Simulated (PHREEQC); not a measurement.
Part of a PHREEQC output (Pitzer model, pitzer.dat) (species under 1e-09 mol/kgw left out):

```
Initial solution 1.

-----------------------------Solution composition------------------------------

	Elements           Molality       Moles

	K                 1.505e-02   1.505e-02
	S(6)              1.500e-02   1.500e-02
	Si                2.300e-05   2.300e-05

----------------------------Description of solution----------------------------

                                       pH  =   2.076      Charge balance
                                       pe  =   4.000
    Specific Conductance (µS/cm,  25°C)  = 5661
                        Density (g/cm³)  =   0.99860
                               Volume (L)  =   1.00345
                        Activity of water  =   0.999
                 Ionic strength (mol/kgw)  =   3.558e-02
                       Mass of water (kg)  =   1.000e+00
                 Total alkalinity (eq/kg)  =  -1.495e-02
                       Temperature (°C)  =  25.00
                  Electrical balance (eq)  =   1.856e-13
 Percent error, 100*(Cat-|An|)/(Cat+|An|)  =   0.00
                               Iterations  =  16
                         Gamma iterations  =   3
                      Osmotic coefficient  =   0.89905
                         Density of water  =   0.99704
                                  Total H  = 1.110275e+02
                                  Total O  = 5.556631e+01

----------------------------Distribution of species----------------------------

                                                    MacInnes  MacInnes
                                MacInnes       Log       Log       Log    mole V
   Species          Molality    Activity  Molality  Activity     Gamma  cm³/mol

   H+              1.024e-02   8.396e-03    -1.989    -2.076    -0.086      0.00
   H2O             5.551e+01   9.993e-01     1.744    -0.000     0.000     18.07
K             1.505e-02
   K+              1.505e-02   1.242e-02    -1.823    -1.906    -0.083      9.14
S(6)          1.500e-02
   SO4-2           1.029e-02   4.933e-03    -1.988    -2.307    -0.319     15.18
   HSO4-           4.709e-03   3.946e-03    -2.327    -2.404    -0.077     40.42
Si            2.300e-05
   H4SiO4          2.300e-05   2.298e-05    -4.638    -4.639    -0.000     52.08

------------------------------Saturation indices-------------------------------

  Phase               SI** log IAP   log K(298 K,   1 atm)

  Arcanite         -4.24     -6.12   -1.88  K2SO4
  Chalcedony       -1.09     -4.64   -3.55  SiO2
  H2O(g)           -1.50     -0.00    1.50  H2O
  Misenite        -33.04    -43.85  -10.81  K8H6(SO4)7
  Quartz           -0.66     -4.64   -3.98  SiO2
  SiO2(a)          -1.98     -4.64   -2.66  SiO2

**For a gas, SI = log10(fugacity). Fugacity = pressure * phi / 1 atm.
  For ideal gases, phi = 1.
```

Problem. What share of the S does its main species hold, and what mean charge does dissolved S carry?

Solution. SO4-2 holds 69 % of the S; over all its species the charge per S is -1.69.

This is a speciation only: nothing precipitates in the calculation. Rows of some solids may be left out of the saturation table. The pe isn't typed and stays at its default of 4, so the indices of metals, sulfur and redox gases mean little.
